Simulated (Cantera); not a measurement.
A Cantera script and what it prints.

```python
import numpy as np
import cantera as ct

gas_names = """
    O2 CL2
""".split()
cond_names = """
    Mg(cr) MgCL2(s) MgO(s)
""".split()


# ... load() reads the species with a 1 bar reference pressure and builds the phases ...
species = {s.name: s for s in load("nasa_gas.yaml", gas_names) + load("nasa_condensed.yaml", cond_names)}
T = 600
g = {n: (s.thermo.h(T) - T * s.thermo.s(T)) / (ct.gas_constant * T * np.log(10)) for n, s in species.items()}
valid = cond_names  # the entries whose range holds T


def stable(la, lb):
    # potentials (over RT ln 10) of the two non-metals from log10 p(O2) and log10 p(CL2) in bar
    mu = {}
    mu["O"] = (g["O2"] + la) / 2
    mu["Cl"] = (g["CL2"] + lb) / 2
    cost = {}
    for n in valid:
        c = species[n].composition
        cost[n] = (g[n] - sum(c.get(e, 0) * m for e, m in mu.items())) / c["Mg"]
    return min(cost, key=cost.get)


results = []
for lb in [0, -5.6, -11.3, -16.9, -22.5, -28.2, -33.8, -39.5, -45.1, -50.7, -56.4, -62]:
    row = [stable(la, lb) for la in [-31, -28.8, -26.6, -24.4, -22.1, -19.9, -17.7, -15.5, -13.3, -11.1, -8.9, -6.6, -4.4, -2.2, 0]]
    results.append(row)
    print(f"{lb:6.1f}  " + " ".join(f"{valid.index(n):x}" for n in row))
print("key: " + ", ".join(f"{i:x} {n}" for i, n in enumerate(valid)))
```

It prints:

```
   0.0  1 1 1 1 1 1 1 1 1 1 1 1 1 1 1
  -5.6  1 1 1 1 1 1 1 1 1 1 2 2 2 2 2
 -11.3  1 1 1 1 1 2 2 2 2 2 2 2 2 2 2
 -16.9  2 2 2 2 2 2 2 2 2 2 2 2 2 2 2
 -22.5  2 2 2 2 2 2 2 2 2 2 2 2 2 2 2
 -28.2  2 2 2 2 2 2 2 2 2 2 2 2 2 2 2
 -33.8  2 2 2 2 2 2 2 2 2 2 2 2 2 2 2
 -39.5  2 2 2 2 2 2 2 2 2 2 2 2 2 2 2
 -45.1  2 2 2 2 2 2 2 2 2 2 2 2 2 2 2
 -50.7  2 2 2 2 2 2 2 2 2 2 2 2 2 2 2
 -56.4  2 2 2 2 2 2 2 2 2 2 2 2 2 2 2
 -62.0  2 2 2 2 2 2 2 2 2 2 2 2 2 2 2
key: 0 Mg(cr), 1 MgCL2(s), 2 MgO(s)
```

Standard-state values (1 bar) from the NASA 1993 polynomials, evaluated with Cantera. Not in the tables: oxide halides.
